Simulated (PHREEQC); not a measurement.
Make-up at 25 °C: 1.1 mmol/kgw HF, 0.16 mmol/kgw KF, 0.0061 mmol/kgw H4SiO4 and 0.57 mmol/kgw H2SO4. Closed to the air; pH follows from the charge balance.

Equilibrium calculation in PHREEQC: ion-association model, wateq4f.dat.

Question: Give the saturation index SI = log(IAP/K) of Quartz (SiO2), Chalcedony (SiO2), SiO2(a) (SiO2), before anything precipitates. Which could form?

Answer: Quartz -1.25; Chalcedony -1.68; SiO2(a) -2.51. All of them are undersaturated. (pH 2.88.)

SiF6-2 is the database's only silicon fluoride.
